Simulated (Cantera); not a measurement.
Mixture: C2H4 : O2 : N2 = 1 : 3.9 : 14.6 (molar parts), equivalence ratio 0.77, at 5.00 bar, adiabatic and at constant pressure. Ignition delay is the time to a rise of 400 K.

Cantera simulation using GRI-Mech 3.0 (53 species, 325 reactions); the numbers are that mechanism's predictions, not measurements. GRI-Mech 3.0 was tuned for natural gas; its chemistry of ethylene as a main component is partial and can be far from experiment.

What does this change do: 0.053 parts H2O added?


```csv
quantity,before,after
delay at 1073 K,23.2 ms,16.1 ms
delay at 1148 K,2.85 ms,2.45 ms
delay at 1223 K,0.408 ms,0.387 ms
delay at 1298 K,76.0 µs,75.2 µs
delay at 1373 K,24.5 µs,24.4 µs
delay at 1448 K,12.8 µs,12.8 µs
delay at 1523 K,8.18 µs,8.15 µs
apparent activation energy between 1373 and 1523 K,130 kJ/mol,130 kJ/mol
```

What does this change do: constant volume in place of constant pressure?


```
quantity                                                before       after
--------------------------------------------------  ----------  ----------
delay at 1073 K                                        23.2 ms     23.2 ms
delay at 1148 K                                        2.85 ms     2.84 ms
delay at 1223 K                                       0.408 ms    0.404 ms
delay at 1298 K                                        76.0 µs     74.0 µs
delay at 1373 K                                        24.5 µs     23.4 µs
delay at 1448 K                                        12.8 µs     12.1 µs
delay at 1523 K                                        8.18 µs     7.64 µs
apparent activation energy between 1373 and 1523 K  130 kJ/mol  130 kJ/mol
```
